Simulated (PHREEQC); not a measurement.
Predominance of Ca at 25 °C: total Ca 6e-05 mol/kgw, in an inert sodium salt; pH is set by adding NaOH or an inert acid, and the ionic strength runs from 0.010 to 0.33 mol/kgw over the map. No CO2 enters from the air. The second axis is log10 of total P in mol/kgw; Ca is present as Ca, under 0.21 atm of O2. The run lets Portlandite, Hydroxyapatite precipitate or redissolve, and no other solid.  Each point names the form that holds most of the Ca.

Computed with PHREEQC (ion-association model, wateq4f.dat).

```
log total P | pH from 1 to 9 in steps of 0.67
  -1.2 | A A A A A A A A A C B B B
  -1.7 | A A A A A A A A A A B B B
  -2.2 | A A A A A A A A A A B B B
  -2.7 | A A A A A A A A A A B B B
  -3.2 | A A A A A A A A A A A B B
  -3.7 | A A A A A A A A A A A B B
  -4.2 | A A A A A A A A A A A A B
  -4.7 | A A A A A A A A A A A A A
  -5.2 | A A A A A A A A A A A A A
  -5.7 | A A A A A A A A A A A A A
  -6.2 | A A A A A A A A A A A A A
  -6.7 | A A A A A A A A A A A A A
  -7.2 | A A A A A A A A A A A A A
```

Key: A = Ca+2, B = Hydroxyapatite (solid), C = CaHPO4 (aq).

Phases and species missing from the database can't appear, and slow reactions may keep a real system off this map. H3PO4, which wateq4f.dat lacks, is added to it with the constant of phreeqc.dat.
